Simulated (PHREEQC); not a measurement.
**Hard or scaling water: speciation**

Dissolve 0.031 mol SrCl2, 0.006 mol Na2SO4 and 0.046 mol NaCl per kg of water at 23 °C. Closed to the air; pH follows from the charge balance.

All values are PHREEQC results (ion-association model, phreeqc.dat), not measurements.

ionic strength: 0.148 mol/kgw
specific conductance: 11100 µS/cm
density: 1.004 g/cm³

```json
[
 {"species": "Cl-", "molality": "0.108", "activity": "0.0798", "log γ": "-0.131"},
 {"species": "Na+", "molality": "0.0577", "activity": "0.0441", "log γ": "-0.117"},
 {"species": "Sr+2", "molality": "0.0288", "activity": "0.0102", "log γ": "-0.452"},
 {"species": "SO4-2", "molality": "0.00351", "activity": "0.00115", "log γ": "-0.485"},
 {"species": "SrSO4", "molality": "0.00216", "activity": "0.00223", "log γ": "0.015"},
 {"species": "NaSO4-", "molality": "0.000328", "activity": "0.000251", "log γ": "-0.116"},
 {"species": "OH-", "molality": "1.24e-7", "activity": "9.07e-8", "log γ": "-0.136"},
 {"species": "H+", "molality": "1.18e-7", "activity": "9.53e-8", "log γ": "-0.091"},
 {"species": "HSO4-", "molality": "1.34e-8", "activity": "1.02e-8", "log γ": "-0.119"},
 {"species": "SrOH+", "molality": "7.20e-9", "activity": "5.46e-9", "log γ": "-0.120"}
]
```

No solid was allowed to form. Saturation is exceeded, for instance for Celestite; the values hold only as long as no solid forms. Species that the database lacks are ignored.
